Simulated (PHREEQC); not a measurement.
Make-up at 25 °C: 50 mmol/kgw NaAsO2, 17 mmol/kgw H3PO4 and 0.21 mmol/kgw NaCl. Closed to the air; pH follows from the charge balance.

Equilibrium calculation in PHREEQC: ion-association model, wateq4f.dat.

No solid was allowed to form.

Question: Order these P species by the share of P that they hold, largest first: NaHPO4-, HPO4-2, H2PO4-.

Answer: HPO4-2 (95 %), NaHPO4- (3.9 %), H2PO4- (1.5 %)

The pH is 8.73 and the ionic strength 0.0657 mol/kgw. H3PO4, which wateq4f.dat lacks, is added to it with the constant of phreeqc.dat.
